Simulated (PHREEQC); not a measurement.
PHREEQC input (ion-association model, phreeqc.dat):

```
SOLUTION 1
  temp 25
  units mmol/kgw
  pH 7 charge
  P 4
  N(5) 1.4
END
```

Output:

```
Initial solution 1.

-----------------------------Solution composition------------------------------

	Elements           Molality       Moles

	N(5)              1.400e-03   1.400e-03
	P                 4.000e-03   4.000e-03

----------------------------Description of solution----------------------------

                                       pH  =   2.422      Charge balance
                                       pe  =   4.000
    Specific Conductance (µS/cm,  25°C)  = 1519
                        Density (g/cm³)  =   0.99733
                               Volume (L)  =   1.00316
                        Activity of water  =   1.000
                 Ionic strength (mol/kgw)  =   4.030e-03
                       Mass of water (kg)  =   1.000e+00
                 Total alkalinity (eq/kg)  =  -5.400e-03
                       Temperature (°C)  =  25.00
                  Electrical balance (eq)  =  -8.500e-13
 Percent error, 100*(Cat-|An|)/(Cat+|An|)  =  -0.00
                               Iterations  =   8
                                  Total H  = 1.110258e+02
                                  Total O  = 5.552642e+01

----------------------------Distribution of species----------------------------

                                               Log       Log       Log    mole V
   Species          Molality    Activity  Molality  Activity     Gamma  cm³/mol

   H+              4.030e-03   3.785e-03    -2.395    -2.422    -0.027      0.00
   OH-             2.866e-12   2.674e-12   -11.543   -11.573    -0.030     -4.07
   H2O             5.551e+01   9.998e-01     1.744    -0.000     0.000     18.07
H(0)          2.027e-16
   H2              1.013e-16   1.014e-16   -15.994   -15.994     0.000     28.61
N(5)          1.400e-03
   NO3-            1.400e-03   1.305e-03    -2.854    -2.884    -0.030     29.52
O(0)          0.000e+00
   O2              0.000e+00   0.000e+00   -60.393   -60.393     0.000     30.40
P             4.000e-03
   H2PO4-          2.630e-03   2.460e-03    -2.580    -2.609    -0.029     33.24
   H3PO4           1.370e-03   1.371e-03    -2.863    -2.863     0.000     47.41
   HPO4-2          5.286e-08   4.035e-08    -7.277    -7.394    -0.117      6.83
   PO4-3           8.927e-18   4.805e-18   -17.049   -17.318    -0.269    -22.97

------------------------------Saturation indices-------------------------------

  Phase               SI** log IAP   log K(298 K,   1 atm)

  H2(g)           -12.89    -15.99   -3.10  H2
  H2O(g)           -1.50     -0.00    1.50  H2O
  O2(g)           -57.50    -60.39   -2.89  O2

**For a gas, SI = log10(fugacity). Fugacity = pressure * phi / 1 atm.
  For ideal gases, phi = 1.
```

This is a speciation only: nothing precipitates in the calculation. Rows of some solids may be left out of the saturation table. The pe isn't typed and stays at its default of 4, so the indices of metals, sulfur and redox gases mean little.
